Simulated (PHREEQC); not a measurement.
PHREEQC input (ion-association model, wateq4f.dat):

```
SOLUTION_MASTER_SPECIES
  An  An-  0  An  62.0  # stands for a non-complexing anion
SOLUTION_SPECIES
  An- = An-
    -log_k 0
    -gamma 3.0 0
PHASES
  Fix_H+
    H+ = H+
    -log_k 0
SOLUTION 1
  temp 25
  units mmol/kgw
  pH 7 charge
  Cl 0.008
  Zn 0.0001
  S(6) 0.0035
  Cu(2) 0.0035
  Pb 0.0039
  Na 5
  An 5
END
SELECTED_OUTPUT 1
  -reset false
  -pH true
  -pe true
  -ionic_strength true
  -water true
  -totals Cl Cu Na Pb S Zn Cu(1) Cu(2) S(-2) S(6)
  -molalities Hfo_wOH Hfo_wOH2+ Hfo_wO- Hfo_sOH Hfo_sOH2+ Hfo_sO- Hfo_sOZn+ Hfo_wOZn+ Hfo_sOCu+ Hfo_wOCu+
    Hfo_wSO4- Hfo_wOHSO4-2 Hfo_sOPb+ Hfo_wOPb+
  -saturation_indices Tenorite Brochantite Antlerite Atacamite Zincite(c) Zn4(OH)6SO4 Zn5(OH)8Cl2 Litharge Anglesite Cotunnite
    Laurionite Larnakite Halite Mirabilite Chalcanthite Goslarite
USER_PUNCH 1
  -headings sigma psi
  10 PUNCH EDL("sigma", "Hfo"), EDL("psi", "Hfo")
PRINT
  -reset false
USE solution 1
SURFACE 1
  Hfo_wOH 5.8427e-05 600 0.026
  Hfo_sOH 1.46067e-06
EQUILIBRIUM_PHASES 1
  Fix_H+ -3 HAn 10
    -force_equality true
  O2(g) -0.68 10
END
# ... the last block is repeated for the other 12 points of pH, with NaOH or the acid as the point needs
```

Selected output (columns that matter, 13 of 13 rows; pH added in front):

```
pH	mu	Cu	Na	Pb	S	Zn	si_Tenorite	si_Brochantite	si_Antlerite	si_Atacamite	si_Zincite(c)	si_Zn4(OH)6SO4	si_Zn5(OH)8Cl2	si_Litharge
3	0.0061217	3.4999e-06	0.005	3.8921e-06	2.3088e-09	1e-07	-7.2143	-28.536	-21.891	-14.662	-12.278	-47.772	-60.459	-12.274
3.67	0.0052673	3.4976e-06	0.005	3.7775e-06	4.7985e-09	9.9999e-08	-5.8659	-24.131	-18.835	-12.633	-10.93	-43.366	-55.05	-10.938
4.33	0.0050807	3.4784e-06	0.005	3.1222e-06	2.0396e-08	9.9994e-08	-4.5463	-19.536	-15.56	-10.653	-9.6076	-38.762	-49.759	-9.6985
5	0.0050352	3.3724e-06	0.005	2.5271e-06	1.3044e-07	9.9981e-08	-3.2196	-14.762	-12.112	-8.6695	-8.2672	-33.932	-44.397	-8.4503
5.67	0.0050206	2.453e-06	0.005	2.0554e-06	7.9213e-07	9.9877e-08	-2.0204	-10.521	-9.0706	-6.9411	-6.9277	-29.13	-39.039	-7.2024
6.33	0.0050136	6.5045e-07	0.0050042	7.5329e-07	2.2214e-06	9.8758e-08	-1.3106	-8.5537	-7.813	-6.1815	-5.6132	-24.744	-33.787	-6.3295
7	0.0050167	1.346e-07	0.0050115	8.4483e-08	3.2985e-06	8.5372e-08	-1.0393	-8.6368	-8.1674	-6.309	-4.34	-20.819	-28.761	-5.9885
7.67	0.0050183	1.0047e-07	0.0050143	7.2152e-09	3.4867e-06	2.5248e-08	-0.9546	-9.6138	-9.2291	-6.8095	-3.5509	-18.979	-26.155	-5.8942
8.33	0.0050206	1.0681e-07	0.0050172	1.0056e-09	3.4992e-06	2.6475e-09	-0.9125	-10.764	-10.421	-7.3853	-3.3932	-19.667	-26.687	-5.8501
9	0.0050297	1.1659e-07	0.0050268	2.448e-10	3.5e-06	9.4423e-10	-0.873	-11.946	-11.643	-7.9764	-3.345	-20.814	-27.786	-5.8093
9.67	0.0050702	1.3331e-07	0.0050681	1.1775e-10	3.5e-06	9.3825e-10	-0.8148	-13.053	-12.809	-8.53	-3.2845	-21.913	-28.824	-5.7488
10.33	0.0052525	1.6834e-07	0.0052518	1.2764e-10	3.5e-06	1.235e-09	-0.7138	-13.972	-13.828	-8.9887	-3.1804	-22.818	-29.624	-5.6434
11	0.0061124	2.6098e-07	0.0061143	3.789e-10	3.5e-06	2.4269e-09	-0.5256	-14.57	-14.614	-9.2847	-2.9852	-23.388	-29.993	-5.443
```

Species that the database lacks are ignored. The database's constant for dissolved Cu(OH)2 is higher than later reviews accept. The oxide is taken as insoluble; below pH 4 it would dissolve.
